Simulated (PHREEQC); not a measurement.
Predominance of Pb at 25 °C: total Pb 2e-05 mol/kgw, S(6) 0.011, in an inert sodium salt; pH is set by adding NaOH or an inert acid, and the ionic strength runs from 0.043 to 0.47 mol/kgw over the map. No CO2 enters from the air. The second axis is log10 of total F in mol/kgw; Pb is present as Pb, under 0.21 atm of O2. The run lets PbF2, Litharge, Anglesite, Larnakite precipitate or redissolve, and no other solid.  Each point names the form that holds most of the Pb.

Equilibrium calculation in PHREEQC: ion-association model, wateq4f.dat.

```
log total F | pH from 1 to 9 in steps of 0.67
    -1 | aaaaaaaaacccc
 -1.33 | aaaaaaaaacccc
 -1.67 | aaaaaaaaacccc
    -2 | aaaaaaaaacccc
 -2.33 | aaabbbbbbcccc
 -2.67 | aaabbbbbbcccc
    -3 | aaabbbbbbcccc
 -3.33 | aaabbbbbbcccc
 -3.67 | aaabbbbbbcccc
    -4 | aaabbbbbbcccc
 -4.33 | aaabbbbbbcccc
 -4.67 | aaabbbbbbcccc
    -5 | aaabbbbbbcccc
```

Key: a = Pb+2, b = PbSO4 (aq), c = Larnakite (solid).

Phases and species missing from the database can't appear, and slow reactions may keep a real system off this map.
